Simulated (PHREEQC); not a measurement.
PHREEQC input (ion-association model, phreeqc.dat):

```
SOLUTION 1
  temp 25
  units mol/kgw
  pH 7 charge
  Si 0.08
  F 0.48032
  N(-3) 0.13432
END
```

Output (species under 1e-10 mol/kgw left out):

```
Initial solution 1.

-----------------------------Solution composition------------------------------

	Elements           Molality       Moles

	F                 4.803e-01   4.803e-01
	N(-3)             1.343e-01   1.343e-01
	Si                8.000e-02   8.000e-02

----------------------------Description of solution----------------------------

                                       pH  =   1.721      Charge balance
                                       pe  =   4.000
    Specific Conductance (µS/cm,  25°C)  = 14281
                        Density (g/cm³)  =   1.00480
                               Volume (L)  =   1.00904
                        Activity of water  =   0.996
                 Ionic strength (mol/kgw)  =   2.374e-01
                       Mass of water (kg)  =   1.000e+00
                 Total alkalinity (eq/kg)  =  -3.460e-01
                       Temperature (°C)  =  25.00
                  Electrical balance (eq)  =   5.745e-13
 Percent error, 100*(Cat-|An|)/(Cat+|An|)  =   0.00
                               Iterations  =  11
                                  Total H  = 1.115836e+02
                                  Total O  = 5.551014e+01

----------------------------Distribution of species----------------------------

                                               Log       Log       Log    mole V
   Species          Molality    Activity  Molality  Activity     Gamma  cm³/mol

   H+              2.404e-02   1.902e-02    -1.619    -1.721    -0.102      0.00
   H2O             5.551e+01   9.958e-01     1.744    -0.002     0.000     18.07
F             4.803e-01
   SiF6-2          7.902e-02   2.216e-02    -1.102    -1.654    -0.552     44.29
   HF              5.877e-03   6.207e-03    -2.231    -2.207     0.024     12.50
   F-              3.141e-04   2.177e-04    -3.503    -3.662    -0.159     -0.89
   HF2-            7.005e-06   5.184e-06    -5.155    -5.285    -0.131     22.49
N(-3)         1.343e-01
   NH4+            1.343e-01   8.926e-02    -0.872    -1.049    -0.177     18.27
   NH3             2.533e-09   2.675e-09    -8.596    -8.573     0.024     24.42
Si            8.000e-02
   SiF6-2          7.902e-02   2.216e-02    -1.102    -1.654    -0.552     44.29
   H4SiO4          9.808e-04   1.036e-03    -3.008    -2.985     0.024     52.08

------------------------------Saturation indices-------------------------------

  Phase               SI** log IAP   log K(298 K,   1 atm)

  Chalcedony        0.57     -2.98   -3.55  SiO2
  H2(g)           -11.49    -14.59   -3.10  H2
  H2O(g)           -1.50     -0.00    1.50  H2O
  NH3(g)          -10.37     -8.57    1.80  NH3
  O2(g)           -60.31    -63.20   -2.89  O2
  Quartz            1.00     -2.98   -3.98  SiO2
  SiO2(a)          -0.27     -2.98   -2.71  SiO2

**For a gas, SI = log10(fugacity). Fugacity = pressure * phi / 1 atm.
  For ideal gases, phi = 1.
```

This is a speciation only: nothing precipitates in the calculation. Examples of supersaturated solids here: Quartz (slow to form), Chalcedony (slow to form). Others may be too. SiF6-2 is the database's only silicon fluoride. Rows of some solids may be left out of the saturation table. The pe isn't typed and stays at its default of 4, so the indices of metals, sulfur and redox gases mean little. The printed conductance leaves out ions that have no diffusion coefficient in the database.
